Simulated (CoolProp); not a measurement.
CF3OCH3 (HFE-143m) at 276.64 K and 0.113 MPa is compressed adiabatically to 0.48 MPa with isentropic efficiency 0.7. Each further row changes one setting.

Values from CoolProp's reference Helmholtz-energy equation of state, Akasaka 2012.

```tsv
case	work (kJ/kg)	final temperature (K)	final density (kg/m³)
as stated	?	?	?
efficiency 1	?	?	?
efficiency 0.65	?	?	18.6
```

Q: Some entries are withheld; supply them.

A: 
- as stated, work (kJ/kg): 48.0
- as stated, final temperature (K): 333.7
- as stated, final density (kg/m³): 18.8
- efficiency 1, work (kJ/kg): 33.6
- efficiency 1, final temperature (K): 320.0
- efficiency 1, final density (kg/m³): 19.9
- efficiency 0.65, work (kJ/kg): 51.7
- efficiency 0.65, final temperature (K): 337.2
